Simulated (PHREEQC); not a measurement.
PHREEQC input (ion-association model, wateq4f.dat):

```
SOLUTION 1
  temp 5
  units mmol/kgw
  pH 7 charge
  S(6) 36.5
  Fe(2) 30
  As(5) 0.88
  Na 8.4
END
```

Output (species under 1e-10 mol/kgw left out):

```
Initial solution 1.

-----------------------------Solution composition------------------------------

	Elements           Molality       Moles

	As(5)             8.800e-04   8.800e-04
	Fe(2)             3.000e-02   3.000e-02
	Na                8.400e-03   8.400e-03
	S(6)              3.650e-02   3.650e-02

----------------------------Description of solution----------------------------

                                       pH  =   2.595      Charge balance
                                       pe  =   4.000
                        Activity of water  =   0.999
                 Ionic strength (mol/kgw)  =   9.702e-02
                       Mass of water (kg)  =   1.000e+00
                 Total alkalinity (eq/kg)  =  -5.480e-03
                       Temperature (°C)  =   5.00
                  Electrical balance (eq)  =  -2.779e-14
 Percent error, 100*(Cat-|An|)/(Cat+|An|)  =  -0.00
                               Iterations  =   9
                                  Total H  = 1.110197e+02
                                  Total O  = 5.565574e+01

----------------------------Distribution of species----------------------------

                                               Log       Log       Log    mole V
   Species          Molality    Activity  Molality  Activity     Gamma  cm³/mol

   H+              3.056e-03   2.539e-03    -2.515    -2.595    -0.081      0.00
   H2O             5.551e+01   9.988e-01     1.744    -0.001     0.000     18.02
As(5)         8.800e-04
   H2AsO4-         6.675e-04   5.265e-04    -3.176    -3.279    -0.103     (0)
   H3AsO4          2.125e-04   2.173e-04    -3.673    -3.663     0.010     (0)
   HAsO4-2         3.374e-08   1.307e-08    -7.472    -7.884    -0.412     (0)
Fe(2)         3.000e-02
   Fe+2            2.038e-02   8.440e-03    -1.691    -2.074    -0.383     (0)
   FeSO4           9.414e-03   9.626e-03    -2.026    -2.017     0.010     (0)
   FeHSO4+         2.026e-04   1.598e-04    -3.693    -3.796    -0.103     (0)
   FeOH+           2.677e-10   2.116e-10    -9.572    -9.675    -0.102     (0)
Na            8.400e-03
   Na+             8.067e-03   6.375e-03    -2.093    -2.196    -0.102     (0)
   NaSO4-          3.329e-04   2.647e-04    -3.478    -3.577    -0.099     (0)
S(6)          3.650e-02
   SO4-2           2.454e-02   9.492e-03    -1.610    -2.023    -0.413     (0)
   FeSO4           9.414e-03   9.626e-03    -2.026    -2.017     0.010     (0)
   HSO4-           2.009e-03   1.575e-03    -2.697    -2.803    -0.106     (0)
   NaSO4-          3.329e-04   2.647e-04    -3.478    -3.577    -0.099     (0)
   FeHSO4+         2.026e-04   1.598e-04    -3.693    -3.796    -0.103     (0)

------------------------------Saturation indices-------------------------------

  Phase               SI** log IAP   log K(278 K,   1 atm)

  As2O5(cr)       -15.95     -7.32    8.63  As2O5
  H2(g)           -13.19    -16.25   -3.06  H2
  H2O(g)           -2.07     -0.00    2.06  H2O
  Melanterite      -1.61     -4.10   -2.49  FeSO4:7H2O
  Mirabilite       -4.30     -6.42   -2.11  Na2SO4:10H2O
  O2(g)           -64.09    -66.80   -2.71  O2
  Thenardite       -6.26     -6.41   -0.15  Na2SO4

**For a gas, SI = log10(fugacity). Fugacity = pressure * phi / 1 atm.
  For ideal gases, phi = 1.
```

This is a speciation only: nothing precipitates in the calculation. Complexes and solids missing from the database can't appear. Constants without temperature data keep their 25 °C values here. Rows of some solids may be left out of the saturation table. The pe isn't typed and stays at its default of 4, so the indices of metals, sulfur and redox gases mean little. Solids whose constants lack an enthalpy keep their 25 °C log K in the table.
